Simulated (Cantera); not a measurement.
A freely propagating, adiabatic, planar premixed flame of C₂H₄ : O₂ : N₂ = 1 : 3 : 11.3 (molar parts), unburnt at 350 K and 3.45 atm; mixture-averaged transport, grid criteria slope 0.08 and curve 0.16, no radiation.

Cantera simulation using GRI-Mech 3.0 (53 species, 325 reactions); the numbers are that mechanism's predictions, not measurements. GRI-Mech 3.0 was tuned for natural gas; its chemistry of ethylene as a main component is partial and can be far from experiment. Burning velocities carry a grid error of a few per cent, more on coarse grids.

x: mole fraction of selected species; z is measured from the peak of heat release.

```
z (mm)   T (K)  u (m/s)   x C₂H₄    x O₂    x C₂H    x C₂H₆     x CH₄    x C₂H₂
-------  -----  -------  -------  ------  -------  --------  --------  --------
-0.248     350    0.845   0.0653   0.196    <1e-8     <1e-8   7.58e-8     <1e-8
-0.166     351    0.847   0.0653   0.196    <1e-8   3.30e-8   1.39e-6   1.42e-7
-0.124     353    0.853   0.0652   0.196    <1e-8   1.60e-7   5.09e-6   6.32e-7
-0.0828    371    0.901   0.0648   0.194    <1e-8   2.13e-6   3.73e-5   7.03e-6
-0.0414      ?     1.64   0.0558   0.171    <1e-8   9.72e-5  0.000540  0.000223
-0.0207      ?     2.85   0.0349   0.130  1.56e-8  0.000253   0.00136  0.000823
0            ?     4.06   0.0107  0.0840  1.34e-6   7.24e-5   0.00132   0.00161
0.0207    1855     4.73  0.00118  0.0533  3.24e-6   2.58e-6  0.000413  0.000744
0.0414    1954     4.97  5.07e-5  0.0384  6.28e-7   1.96e-8   5.57e-5   7.24e-5
0.0828    2045     5.15  4.51e-8  0.0278    <1e-8     <1e-8   4.19e-7   1.56e-7
0.166     2147     5.36    <1e-8  0.0218    <1e-8     <1e-8     <1e-8     <1e-8
0.331     2250     5.58    <1e-8  0.0176    <1e-8     <1e-8     <1e-8     <1e-8
0.662     2334     5.76    <1e-8  0.0139    <1e-8     <1e-8     <1e-8     <1e-8
```

### Question
Complete the blanks.

### Answer

- -0.0414, T (K): 667
- -0.0207, T (K): 1139
- 0, T (K): 1599
